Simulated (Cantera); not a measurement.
Input: 1 mol SiC, a varied amount of O2, 3.2 mol H2, equilibrated at 28.0 Pa.

These are equilibrium values from Cantera (NASA tables, ideal gas, pure condensed phases), not measurements of a reactor. Candidate condensed phases: C, C6H6, C7H8, C8H18, H2O, Si, SiC, SiO2; 123 gas species. Mutual solubility and eutectic melting of coexisting phases are not modelled. The tables hold silica as quartz up to 1696 K and as liquid above; real silica turns to tridymite and cristobalite and melts near 1996 K. The numbers say what is thermodynamically allowed, not how fast it happens.

Stable condensed phases, one row left out:

```
T in K \ n(O2) in mol
         0.29 0.43 0.58 0.73 0.88    1  1.2  1.3  1.5  1.6  1.8  1.9  2.1
   2025     A    A    A    A    B    B    B    B    B    B    B    B    B
   1925     A    A    A    A    A    B    B    B    C    C    C    C    C
   1725     A    A    A    A    A    B    C    C    C    C    C    C    C
   1625     A    A    A    A    A    B    C    C    C    C    C    C    C
   1525     A    A    A    A    A    B    C    C    C    C    C    C    C
   1425     A    A    A    A    D    D    C    C    C    C    C    C    C
   1325     D    D    D    D    D    D    D    D    C    C    C    C    C
   1225     D    D    D    D    D    D    D    D    C    C    C    C    C
   1125     E    E    E    E    E    E    F    F    C    C    C    C    C
   1025     E    E    E    E    E    E    F    F    C    C    C    C    C
```

A: SiC; B: gas only; C: SiO2; D: SiC + SiO2; E: C + SiC + SiO2; F: C + SiO2.

Give the row for 1825 K.

0.29: SiC; 0.43: SiC; 0.58: SiC; 0.73: SiC; 0.88: SiC; 1: gas only; 1.2: SiO2; 1.3: SiO2; 1.5: SiO2; 1.6: SiO2; 1.8: SiO2; 1.9: SiO2; 2.1: SiO2.
